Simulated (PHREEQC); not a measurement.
Part of a PHREEQC output (ion-association model, phreeqc.dat) (species under 1e-09 mol/kgw left out):

```
Initial solution 1.

-----------------------------Solution composition------------------------------

	Elements           Molality       Moles

	Cl                1.320e-02   1.320e-02
	Na                5.974e-03   5.974e-03
	S(6)              8.700e-05   8.700e-05
	Sr                3.700e-03   3.700e-03

----------------------------Description of solution----------------------------

                                       pH  =   6.693      Charge balance
                                       pe  =   4.000
    Specific Conductance (µS/cm,  45°C)  = 2335
                        Density (g/cm³)  =   0.99096
                               Volume (L)  =   1.01006
                        Activity of water  =   1.000
                 Ionic strength (mol/kgw)  =   1.708e-02
                       Mass of water (kg)  =   1.000e+00
                 Total alkalinity (eq/kg)  =   3.646e-19
                       Temperature (°C)  =  45.00
                  Electrical balance (eq)  =   6.290e-18
 Percent error, 100*(Cat-|An|)/(Cat+|An|)  =   0.00
                               Iterations  =   4
                                  Total H  = 1.110124e+02
                                  Total O  = 5.550656e+01

----------------------------Distribution of species----------------------------

                                               Log       Log       Log    mole V
   Species          Molality    Activity  Molality  Activity     Gamma  cm³/mol

   OH-             2.282e-07   1.988e-07    -6.642    -6.702    -0.060     -3.64
   H+              2.275e-07   2.029e-07    -6.643    -6.693    -0.050      0.00
   H2O             5.551e+01   9.996e-01     1.744    -0.000     0.000     18.19
Cl            1.320e-02
   Cl-             1.320e-02   1.151e-02    -1.879    -1.939    -0.059     18.39
Na            5.974e-03
   Na+             5.973e-03   5.234e-03    -2.224    -2.281    -0.057     -0.53
   NaSO4-          1.295e-06   1.139e-06    -5.888    -5.944    -0.056     13.61
S(6)          8.700e-05
   SO4-2           6.516e-05   3.854e-05    -4.186    -4.414    -0.228     16.42
   SrSO4           2.054e-05   2.062e-05    -4.687    -4.686     0.002     24.82
   NaSO4-          1.295e-06   1.139e-06    -5.888    -5.944    -0.056     13.61
   HSO4-           1.390e-09   1.215e-09    -8.857    -8.915    -0.058     41.27
Sr            3.700e-03
   Sr+2            3.679e-03   2.201e-03    -2.434    -2.657    -0.223    -17.90
   SrSO4           2.054e-05   2.062e-05    -4.687    -4.686     0.002     24.82

------------------------------Saturation indices-------------------------------

  Phase               SI** log IAP   log K(318 K,   1 atm)

  Celestite        -0.30     -7.07   -6.77  SrSO4
  H2(g)           -21.48    -24.62   -3.13  H2
  H2O(g)           -1.03     -0.00    1.03  H2O
  Halite           -5.81     -4.22    1.59  NaCl
  O2(g)           -34.09    -37.10   -3.01  O2

**For a gas, SI = log10(fugacity). Fugacity = pressure * phi / 1 atm.
  For ideal gases, phi = 1.
```

Question: What share of the S does its main species hold, and what mean charge does dissolved S carry?

Answer: SO4-2 holds 75 % of the S; over all its species the charge per S is -1.51.

Precipitation was switched off in this run. Species that the database lacks are ignored. At this temperature some constants are extrapolated from 25 °C, and those without enthalpy data are left unchanged. Rows of some solids may be left out of the saturation table. The pe isn't typed and stays at its default of 4, so the indices of metals, sulfur and redox gases mean little. Solids whose constants lack an enthalpy keep their 25 °C log K in the table.
